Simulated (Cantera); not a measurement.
A closed system holds: 1 mol n-butane, 0.024 mol NH₃, equilibrated at 2052 °C and 70.0 Pa.

Equilibrium computed with Cantera from the NASA thermochemical tables; the gas is ideal and each condensed phase is pure. Candidate condensed phases: C, C₆H₆, C₇H₈, C₈H₁₈; 92 gas species. Rates play no part.

Base state: H₂ 0.657, H 0.337, C₂H₂ (acetylene) 0.00321, HCN 0.00127, N₂ 0.00126, HNC 0.000120, C₂H 7.92e-5, C₃ 3.77e-5 (mole fractions); condensed: C(graphite).

Problem. What changes in the equilibrium state with this change: 0.34 mol N₂ added?

Solution. 
```tsv
species	before	after
H₂	0.657	0.612
H	0.337	0.325
N₂	0.00126	0.0503
CN	2.90e-5	0.000183
HCN	0.00127	0.00776
C(graphite), mol	3.95	3.90
```

Problem. What changes in the equilibrium state with this change: temperature from 2052 °C to 2377 °C?

Solution. 
```json
[
 {"species": "H", "before": "0.337", "after": "0.787"},
 {"species": "H₂", "before": "0.657", "after": "0.197"},
 {"species": "C₃", "before": "3.77e-5", "after": "0.00639"},
 {"species": "C₅", "before": "4.96e-8", "after": "3.52e-5"},
 {"species": "C₂", "before": "3.37e-6", "after": "0.000606"},
 {"species": "C", "before": "1.79e-5", "after": "0.00166"},
 {"species": "CH", "before": "7.26e-7", "after": "1.69e-5"},
 {"species": "C(graphite), mol", "before": "3.95", "after": "3.71"}
]
```

Problem. What changes in the equilibrium state with this change: n-butane replaced by acetone?

Solution. 
| species | before | after |
|---|---|---|
| H₂ | 0.657 | 0.492 |
| H | 0.337 | 0.292 |
| CO | 0 | 0.211 |
| N₂ | 0.00126 | 0.00180 |
| C₂H₂ (acetylene) | 0.00321 | 0.00240 |
| CN | 2.90e-5 | 3.45e-5 |
| C₂H | 7.92e-5 | 6.85e-5 |
| HCN | 0.00127 | 0.00131 |
| C(graphite), mol | 3.95 | 1.97 |
The feed counts by its element totals alone. Further candidate phases: H₂O.
